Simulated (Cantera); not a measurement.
Charge: 1 mol CO, 56 mol H₂, held at 927 °C and 0.180 bar.

These are equilibrium values from Cantera (NASA tables, ideal gas, pure condensed phases), not measurements of a reactor. Candidate condensed phases: C, C₆H₆, C₇H₈, C₈H₁₈, H₂O; 110 gas species. Equilibrium is a limit: real reactors are often held back by kinetics, nucleation or transport.

Base state: H₂ 0.982, CO 0.0171, CH₄ 0.000466, H₂O 0.000461 (mole fractions); condensed: gas only.

Problem. What changes in the equilibrium state with this change: CO replaced by acetone?

Solution. 
```json
[
 {"species": "H₂", "before": "0.982", "after": "0.981"},
 {"species": "CO", "before": "0.0171", "after": "0.0166"},
 {"species": "CH₄", "before": "0.000466", "after": "0.00273"},
 {"species": "H₂O", "before": "0.000461", "after": "7.62e-5"},
 {"species": "C(graphite), mol", "before": "0", "after": "1.84"}
]
```
The feed counts by its element totals alone.

Problem. What changes in the equilibrium state with this change: 1.2 mol NH₃ added?

Solution. 
| species | before | after |
|---|---|---|
| H₂ | 0.982 | 0.973 |
| CO | 0.0171 | 0.0164 |
| N₂ | 0 | 0.0101 |
| CH₄ | 0.000466 | 0.000450 |
| H₂O | 0.000461 | 0.000445 |

Problem. What changes in the equilibrium state with this change: CO replaced by C₂H₆?

Solution. 
```csv
species,before,after
H₂,0.982,0.997
CH₄,0.000466,0.00283
CO,0.0171,0
H₂O,0.000461,0
"C(graphite), mol",0,1.83
```
